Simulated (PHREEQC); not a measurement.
PHREEQC input (ion-association model, phreeqc.dat):

```
SOLUTION 1
  temp 25
  units mol/kgw
  pH 7 charge
  S(6) 0.052
  Na 0.067
  Cl 0.015
END
```

Output (species under 1e-08 mol/kgw left out):

```
Initial solution 1.

-----------------------------Solution composition------------------------------

	Elements           Molality       Moles

	Cl                1.500e-02   1.500e-02
	Na                6.700e-02   6.700e-02
	S(6)              5.200e-02   5.200e-02

----------------------------Description of solution----------------------------

                                       pH  =   1.649      Charge balance
                                       pe  =   4.000
    Specific Conductance (µS/cm,  25°C)  = 15240
                        Density (g/cm³)  =   1.00251
                               Volume (L)  =   1.00460
                        Activity of water  =   0.997
                 Ionic strength (mol/kgw)  =   1.162e-01
                       Mass of water (kg)  =   1.000e+00
                 Total alkalinity (eq/kg)  =  -5.200e-02
                       Temperature (°C)  =  25.00
                  Electrical balance (eq)  =  -5.901e-14
 Percent error, 100*(Cat-|An|)/(Cat+|An|)  =  -0.00
                               Iterations  =   9
                                  Total H  = 1.110644e+02
                                  Total O  = 5.571422e+01

----------------------------Distribution of species----------------------------

                                               Log       Log       Log    mole V
   Species          Molality    Activity  Molality  Activity     Gamma  cm³/mol

   H+              2.739e-02   2.244e-02    -1.562    -1.649    -0.087      0.00
   H2O             5.551e+01   9.973e-01     1.744    -0.001     0.000     18.07
Cl            1.500e-02
   Cl-             1.500e-02   1.134e-02    -1.824    -1.946    -0.122     18.36
Na            6.700e-02
   Na+             6.420e-02   4.986e-02    -1.192    -1.302    -0.110     -1.06
   NaSO4-          2.796e-03   2.179e-03    -2.553    -2.662    -0.108     16.54
S(6)          5.200e-02
   HSO4-           2.461e-02   1.902e-02    -1.609    -1.721    -0.112     40.56
   SO4-2           2.460e-02   8.718e-03    -1.609    -2.060    -0.450     15.68
   NaSO4-          2.796e-03   2.179e-03    -2.553    -2.662    -0.108     16.54

------------------------------Saturation indices-------------------------------

  Phase               SI** log IAP   log K(298 K,   1 atm)

  H2(g)           -11.35    -14.45   -3.10  H2
  H2O(g)           -1.50     -0.00    1.50  H2O
  Halite           -4.82     -3.25    1.57  NaCl
  O2(g)           -60.59    -63.49   -2.89  O2

**For a gas, SI = log10(fugacity). Fugacity = pressure * phi / 1 atm.
  For ideal gases, phi = 1.
```

No solid was allowed to form. Rows of some solids may be left out of the saturation table. The pe isn't typed and stays at its default of 4, so the indices of metals, sulfur and redox gases mean little.
